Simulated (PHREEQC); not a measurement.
Consider water at 66 °C with 0.0004 mol/kgw NaAsO2 and 0.025 mol/kgw NaHCO3. Closed to the air; pH follows from the charge balance.

All values are PHREEQC results (ion-association model, wateq4f.dat), not measurements.

```tsv
quantity	before	after
pH	8.00	7.88
ionic strength (mol/kgw)	0.0250	0.0247
```

Question: Name the change that produced these shifts.
A. NaHCO3 replaced by NaF at the same molality
B. NaAsO2 left out
C. temperature from 66 to 20 °C
D. NaAsO2 from 0.0004 to 0.00044 mol/kgw

Answer: B, NaAsO2 left out

Precipitation was switched off in this run. Constants without temperature data keep their 25 °C values here.
